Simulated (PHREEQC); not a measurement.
NaOH is added in steps, without added water, to 1 kg of water holding 0.028 mol CuCl2 and 0.0014 mol HCl, at 25 °C. Oxygen is held at 0.21 atm. CO2 from the air is kept out. Solids allowed: Tenorite, Atacamite, Halite. Others were left out.

Base run: PHREEQC, ion-association model, wateq4f.dat. Each further column changes one thing. The table gives pH.

| NaOH added (mol) | base | HCl left out | temperature from 25 to 15 °C | no solid may form |
|---|---|---|---|---|
| 0 | 2.93 | 4.21 | 2.93 | 2.93 |
| 0.00775 | 4.25 | 4.26 | 4.40 | 5.78 |
| 0.0155 | 4.32 | 4.33 | 4.47 | 6.14 |
| 0.02325 | 4.41 | 4.43 | 4.56 | 6.54 |
| 0.031 | 4.55 | 4.58 | 4.69 | 7.18 |
| 0.03875 | 4.82 | 4.93 | 4.97 | 7.71 |
| 0.0465 | 6.48 | 6.48 | 6.78 | 8.07 |
| 0.05425 | 6.54 | 6.54 | 6.84 | 8.49 |
| 0.062 | 11.56 | 11.68 | 11.91 | 11.48 |

The database's constant for dissolved Cu(OH)2 is higher than later reviews accept. In at least one series the solution becomes supersaturated in solids that the run did not let form, among them Tenorite, Atacamite.
